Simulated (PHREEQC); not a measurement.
Make-up at 25 °C: 3.2 mol NaCl, 0.091 mol K2SO4 and 0.31 mol LiCl per kg of water. Closed to the air; pH follows from the charge balance.

Equilibrium calculation in PHREEQC: Pitzer model, pitzer.dat.

**Question.** Give the saturation index SI = log(IAP/K) of Thenardite (Na2SO4), Glaserite (NaK3(SO4)2), before anything precipitates. Which could form?

**Answer.** Thenardite -1.56; Glaserite -4.12. All of them are undersaturated.

A positive SI says that a solid can form, not how fast.
